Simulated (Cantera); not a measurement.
An adiabatic, constant-pressure homogeneous reactor starts with C2H4 : O2 : N2 = 1 : 3 : 20.7 (molar parts), at 1475 K and 0.240 bar. Integrator tolerance rtol = 1e-08.

Cantera simulation using GRI-Mech 3.0 (53 species, 325 reactions); the numbers are that mechanism's predictions, not measurements. GRI-Mech 3.0 was tuned for natural gas; its chemistry of ethylene as a main component is partial and can be far from experiment.

What does this change do: pressure from 0.240 bar to 1.10 bar?


```json
[
 {"quantity": "time of steepest temperature rise", "before": "0.214 ms", "after": "51.1 µs"},
 {"quantity": "temperature at 0.200 s", "before": "2484 K", "after": "2557 K"},
 {"quantity": "equilibrium temperature", "before": "2484 K", "after": "2557 K"},
 {"quantity": "x(C2H4) at 0.200 s", "before": "<1e-12 (gas-phase equilibrium <1e-12)", "after": "<1e-12 (gas-phase equilibrium <1e-12)"},
 {"quantity": "x(O2) at 0.200 s", "before": "0.0129 (gas-phase equilibrium 0.0129)", "after": "0.0103 (gas-phase equilibrium 0.0103)"},
 {"quantity": "x(CH2O) at 0.200 s", "before": "1.91e-11 (gas-phase equilibrium 1.91e-11)", "after": "5.74e-11 (gas-phase equilibrium 5.74e-11)"},
 {"quantity": "x(OH) at 0.200 s", "before": "0.00800 (gas-phase equilibrium 0.00800)", "after": "0.00664 (gas-phase equilibrium 0.00664)"},
 {"quantity": "x(O) at 0.200 s", "before": "0.00312 (gas-phase equilibrium 0.00312)", "after": "0.00186 (gas-phase equilibrium 0.00186)"}
]
```

What does this change do: initial temperature 1475 to 1548 K?


```
quantity                                                              before                                      after
---------------------------------  -----------------------------------------  -----------------------------------------
time of steepest temperature rise                                   0.214 ms                                   0.163 ms
temperature at 0.200 s                                                2484 K                                     2516 K
equilibrium temperature                                               2484 K                                     2516 K
x(C2H4) at 0.200 s                     <1e-12 (gas-phase equilibrium <1e-12)      <1e-12 (gas-phase equilibrium <1e-12)
x(O2) at 0.200 s                       0.0129 (gas-phase equilibrium 0.0129)      0.0138 (gas-phase equilibrium 0.0138)
x(CH2O) at 0.200 s                 1.91e-11 (gas-phase equilibrium 1.91e-11)  2.26e-11 (gas-phase equilibrium 2.26e-11)
x(OH) at 0.200 s                     0.00800 (gas-phase equilibrium 0.00800)    0.00885 (gas-phase equilibrium 0.00885)
x(O) at 0.200 s                      0.00312 (gas-phase equilibrium 0.00312)    0.00377 (gas-phase equilibrium 0.00377)
```
